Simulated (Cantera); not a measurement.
What does this Cantera script print?

```python
import numpy as np
import cantera as ct

gas = ct.Solution("gri30.yaml")
gas.TPX = 575, 101325, {'C2H4': 1, 'O2': 6.12, 'N2': 23}
inlet = ct.Reservoir(gas, clone=True)
gas.equilibrate("HP")  # start burning
reactor = ct.IdealGasConstPressureReactor(gas, energy="on", clone=False)
exhaust = ct.Reservoir(gas, clone=True)
tau = [0.22, 0.075, 0.025, 0.0086, 0.0029, 0.00099, 0.00034, 0.00011, 3.9e-05][0]
for a, b in ((inlet, reactor), (reactor, exhaust)):
    ct.MassFlowController(a, b, mdot=lambda t: reactor.mass / tau)
net = ct.ReactorNet([reactor])
show = ['C2H4', 'O2', 'H2O', 'C2H6', 'H2O2', 'CH2CO', 'NO']

rows = []
print(f"{'tau/s':>10s}{'T/K':>9s}" + "".join(f"{s:>11s}" for s in show))
for tau in [0.22, 0.075, 0.025, 0.0086, 0.0029, 0.00099, 0.00034, 0.00011, 3.9e-05]:
    net.initial_time = 0.0
    net.advance(30 * tau)
    before = gas.X
    net.advance(40 * tau)
    drift = np.max(np.abs(gas.X - before) / (gas.X + 1e-9))
    rows.append([gas.T, *gas[show].X, drift])
    print(f"{tau:10.3e}{gas.T:9.1f}" + "".join(f"{x:11.3e}" for x in gas[show].X))
```

It prints:

```
     tau/s      T/K       C2H4         O2        H2O       C2H6       H2O2      CH2CO         NO
 2.200e-01   1797.3  2.744e-06  1.034e-01  6.584e-02  7.350e-13  4.227e-08  1.581e-06  4.019e-05
 7.500e-02   1792.4  5.216e-06  1.034e-01  6.559e-02  2.857e-12  6.466e-08  3.331e-06  3.096e-05
 2.500e-02   1783.1  9.667e-06  1.034e-01  6.518e-02  1.002e-11  1.012e-07  6.775e-06  2.326e-05
 8.600e-03   1766.7  1.740e-05  1.035e-01  6.456e-02  3.190e-11  1.559e-07  1.292e-05  1.657e-05
 2.900e-03   1737.5  3.234e-05  1.040e-01  6.361e-02  1.091e-10  2.426e-07  2.394e-05  1.182e-05
 9.900e-04   1689.3  6.433e-05  1.051e-01  6.227e-02  4.566e-10  3.854e-07  4.329e-05  9.011e-06
 3.400e-04   1613.6  1.518e-04  1.082e-01  6.055e-02  3.031e-09  6.560e-07  8.270e-05  6.133e-06
 1.100e-04   1479.3  6.651e-04  1.180e-01  5.764e-02  9.307e-08  1.537e-06  2.416e-04  1.739e-06
 3.900e-05    575.0  3.320e-02  2.032e-01 -2.922e-15 -3.123e-18 -1.858e-17 -8.644e-17 -1.789e-20
```

Detailed kinetics in Cantera: GRI-Mech 3.0 (53 species, 325 reactions). GRI-Mech 3.0 was tuned for natural gas; its chemistry of ethylene as a main component is partial and can be far from experiment.
